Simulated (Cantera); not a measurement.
Dilute partial oxidation

A perfectly stirred reactor is fed with 0.978 % C₂H₆, 0.208 % O₂, 98.8 % N₂, at 1000000 Pa; it is held at 1200 K, and followed from long to short residence time.

Model: GRI-Mech 3.0 (53 species, 325 reactions), integrated in Cantera. GRI-Mech 3.0 stops at C3 and has no aromatics, soot or wall deposition, so with more carbon than oxygen in the feed, carbon stays in small species such as C2H2 where larger ones or solid carbon would form.

```csv
τ (s),x C₂H₆,x O₂,x N₂O,x C₂H,x O,x CH₂O,x OH
0.47,0.000398,5.62e-5,2.82e-9,6.77e-12,2.95e-10,6.70e-6,4.49e-10
0.12,0.000789,0.000123,4.25e-9,1.08e-11,1.08e-9,1.51e-5,1.69e-9
0.030,0.00165,0.000288,4.79e-9,1.55e-11,3.65e-9,3.49e-5,6.78e-9
0.0075,0.00342,0.000719,4.05e-9,1.62e-11,9.14e-9,7.54e-5,2.37e-8
0.0019,0.00669,0.00158,2.21e-9,4.72e-12,8.68e-9,8.80e-5,4.01e-8
0.00048,0.00941,0.00203,4.34e-10,<1e-12,1.46e-9,1.26e-5,1.24e-8
0.00012,0.00975,0.00207,2.82e-11,<1e-12,3.23e-10,8.44e-7,1.79e-9
```
x: mole fraction; the columns are a selection and need not sum to one.
